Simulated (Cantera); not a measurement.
A closed system holds: 1 mol CCl₄, 1.9 mol HCl, equilibrated at 1.13 Torr.

Equilibrium computed with Cantera from the NASA thermochemical tables; the gas is ideal and each condensed phase is pure. Candidate condensed phases: C, C₆H₆, C₇H₈, C₈H₁₈; 91 gas species. Rates play no part. All values below are at 1727 °C.

Base state: Cl 0.677, HCl 0.321, Cl₂ 0.00126, H 0.000623, H₂ 0.000220 (mole fractions); condensed: C(graphite).

### Question
What changes in the equilibrium state with this change: pressure from 1.13 Torr to 150 Torr?

### Answer
```tsv
species	before	after
Cl	0.677	0.538
HCl	0.321	0.356
Cl₂	0.00126	0.106
H	0.000623	6.53e-6
C₂Cl₂	8.27e-7	6.95e-5
H₂	0.000220	3.22e-6
C(graphite), mol	1.000	0.999
```
